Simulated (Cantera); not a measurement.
## Formation from one mole of O2

Standard-state values (1 bar) from the NASA 1993 polynomials, evaluated with Cantera. Values are per mole of reaction as written; species without (g) are pure solids or liquids, kept so even where they would boil at 1 bar. VO: taken at fixed stoichiometry.

Nb + O2(g) → NbO2(g)

| T (K) | ΔH° (kJ) | ΔS° (J/K) | ΔG° (kJ) | log10 K |
|---|---|---|---|---|
| 425 | -201.1 | 28.1 | -213.1 | 26.19 |
| 475 | -201.5 | 27.3 | -214.5 | 23.58 |
| 525 | -201.8 | 26.7 | -215.8 | 21.47 |
| 575 | -202.1 | 26.1 | -217.1 | 19.73 |
| 625 | -202.4 | 25.6 | -218.4 | 18.25 |
| 675 | -202.7 | 25.1 | -219.7 | 17.00 |
| 725 | -203.0 | 24.7 | -220.9 | 15.92 |
| 775 | -203.4 | 24.3 | -222.2 | 14.97 |

2 V + O2(g) → 2 VO

```
T (K)  ΔH° (kJ)  ΔS° (J/K)  ΔG° (kJ)  log10 K
-----  --------  ---------  --------  -------
425      -861.7     -179.8    -785.3    96.52
475      -860.9     -177.8    -776.4    85.37
525      -859.9     -176.0    -767.5    76.36
575      -858.9     -174.2    -758.8    68.93
625      -857.9     -172.5    -750.1    62.69
675      -856.9     -170.9    -741.5    57.38
725      -855.8     -169.3    -733.0    52.81
775      -854.6     -167.8    -724.6    48.84
```

2 Hg + O2(g) → 2 HgO

```tsv
T (K)	ΔH° (kJ)	ΔS° (J/K)	ΔG° (kJ)	log10 K
425	-180.5	-213.8	-89.7	11.02
475	-179.8	-212.1	-79.0	8.69
525	-178.9	-210.3	-68.4	6.81
575	-177.9	-208.5	-58.0	5.27
625	-176.8	-206.7	-47.6	3.98
675	-175.6	-204.9	-37.3	2.89
725	-174.4	-203.1	-27.1	1.95
775	-173.1	-201.4	-17.0	1.15
```

0.8 Nb + O2(g) → 0.4 Nb2O5

```json
[
 {"T (K)": "425", "ΔH° (kJ)": "-759.0", "ΔS° (J/K)": "-177.3", "ΔG° (kJ)": "-683.7", "log10 K": "84.03"},
 {"T (K)": "475", "ΔH° (kJ)": "-758.6", "ΔS° (J/K)": "-176.3", "ΔG° (kJ)": "-674.9", "log10 K": "74.21"},
 {"T (K)": "525", "ΔH° (kJ)": "-758.1", "ΔS° (J/K)": "-175.3", "ΔG° (kJ)": "-666.1", "log10 K": "66.27"},
 {"T (K)": "575", "ΔH° (kJ)": "-757.6", "ΔS° (J/K)": "-174.3", "ΔG° (kJ)": "-657.3", "log10 K": "59.71"},
 {"T (K)": "625", "ΔH° (kJ)": "-757.0", "ΔS° (J/K)": "-173.4", "ΔG° (kJ)": "-648.7", "log10 K": "54.21"},
 {"T (K)": "675", "ΔH° (kJ)": "-756.4", "ΔS° (J/K)": "-172.5", "ΔG° (kJ)": "-640.0", "log10 K": "49.53"},
 {"T (K)": "725", "ΔH° (kJ)": "-755.8", "ΔS° (J/K)": "-171.6", "ΔG° (kJ)": "-631.4", "log10 K": "45.49"},
 {"T (K)": "775", "ΔH° (kJ)": "-755.2", "ΔS° (J/K)": "-170.8", "ΔG° (kJ)": "-622.8", "log10 K": "41.98"}
]
```
